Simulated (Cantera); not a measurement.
Cantera run:

```python
import numpy as np
import cantera as ct

gas_names = """
    O H
""".split()
cond_names = """
    Cs(cr) Cs(L) CsOH(a) CsOH(b) CsOH(c) CsOH(L)
""".split()


# ... load() reads the species with a 1 bar reference pressure and builds the phases ...
species = {s.name: s for s in load("nasa_gas.yaml", gas_names) + load("nasa_condensed.yaml", cond_names)}
# Each term lists the table entries of one substance; the one whose range holds T is used.
reactions = {
    'Cs + O(g) + H(g) = CsOH':
        [(-1, ['Cs(cr)', 'Cs(L)']), (-1, ['O']), (-1, ['H']), (1, ['CsOH(a)', 'CsOH(b)', 'CsOH(c)', 'CsOH(L)'])],
}


def pick(names, T):
    return next(species[n] for n in names if species[n].thermo.min_temp <= T <= species[n].thermo.max_temp)


results = []
for label, terms in reactions.items():
    print(label)
    print("     T/K   dH/kJ  dS/(J/K)   dG/kJ   log10 K")
    for T in [550, 575, 600, 625, 650, 675, 700, 725, 750, 775]:
        used = [(nu, pick(names, T)) for nu, names in terms]
        dH = sum(nu * s.thermo.h(T) for nu, s in used) / 1e6
        dS = sum(nu * s.thermo.s(T) for nu, s in used) / 1e3
        dG = dH - T * dS / 1e3
        logK = -dG * 1e6 / (ct.gas_constant * T * np.log(10))
        results.append((label, T, dH, dS, dG, logK, [s.name for _, s in used]))
        print(f"{T:8g} {dH:8.1f} {dS:8.1f} {dG:8.1f} {logK:8.2f}")
```

Result:

```
Cs + O(g) + H(g) = CsOH
     T/K   dH/kJ  dS/(J/K)   dG/kJ   log10 K
     550   -877.9   -252.7   -738.9    70.18
     575   -877.7   -252.2   -732.6    66.55
     600   -872.8   -244.0   -726.4    63.24
     625   -872.6   -243.6   -720.3    60.20
     650   -872.3   -243.2   -714.2    57.40
     675   -872.1   -242.9   -708.2    54.80
     700   -871.8   -242.5   -702.1    52.39
     725   -871.6   -242.1   -696.0    50.15
     750   -871.3   -241.8   -690.0    48.05
     775   -871.0   -241.4   -683.9    46.10
```

Standard-state values (1 bar) from the NASA 1993 polynomials, evaluated with Cantera. Condensed species are held in their standard states even where they would react or evaporate.
